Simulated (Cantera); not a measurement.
An isothermal, constant-pressure homogeneous reactor starts with CH4 : CO2 : H2 : H2O = 1 : 2 : 0.26 : 0.079 (molar parts), at 1750 K and 20300 Torr.

Computed with Cantera and GRI-Mech 3.0 (53 species, 325 reactions). The pressure lies above the range GRI-Mech 3.0 was tuned for (to about 10 atm).

x: mole fraction; the columns are a selection and need not sum to one.

```
t (s)        x CH4   x CO2    x H2    x H2O2     x CO  x CH2CO
--------  --------  ------  ------  --------  -------  -------
2.00e-5      0.295   0.597  0.0797    <1e-12  0.00119      ___
4.33e-5      0.289   0.594  0.0826    <1e-12  0.00305      ___
9.38e-5      0.277   0.585  0.0898    <1e-12  0.00752      ___
0.000203     0.253   0.565   0.105    <1e-12   0.0179      ___
0.000440     0.212   0.523   0.126  1.20e-12   0.0418      ___
0.000953     0.157   0.447   0.139  2.60e-12   0.0926      ___
0.00206     0.0971   0.336   0.128  6.46e-12    0.177      ___
0.00447     0.0514   0.233   0.117  1.23e-11    0.266      ___
0.00969     0.0361   0.181   0.133  1.18e-11    0.326      ___
0.0210      0.0354   0.149   0.163  7.69e-12    0.377      ___
0.0454      0.0331   0.118   0.198  4.72e-12    0.426      ___
0.0984      0.0257  0.0932   0.236  2.98e-12    0.464      ___
0.213       0.0146  0.0762   0.269  2.08e-12    0.486      ___
0.462      0.00488  0.0672   0.290  1.68e-12    0.495      ___
1.00      0.000585  0.0640   0.299  1.56e-12    0.498      ___
```

**Question.** Fill in the missing entries.

**Answer.** 
- 2.00e-5, x CH2CO: 4.01e-8
- 4.33e-5, x CH2CO: 2.23e-7
- 9.38e-5, x CH2CO: 9.87e-7
- 0.000203, x CH2CO: 3.60e-6
- 0.000440, x CH2CO: 1.11e-5
- 0.000953, x CH2CO: 2.87e-5
- 0.00206, x CH2CO: 6.47e-5
- 0.00447, x CH2CO: 0.000103
- 0.00969, x CH2CO: 8.86e-5
- 0.0210, x CH2CO: 5.22e-5
- 0.0454, x CH2CO: 2.54e-5
- 0.0984, x CH2CO: 1.06e-5
- 0.213, x CH2CO: 3.66e-6
- 0.462, x CH2CO: 9.14e-7
- 1.00, x CH2CO: 9.89e-8
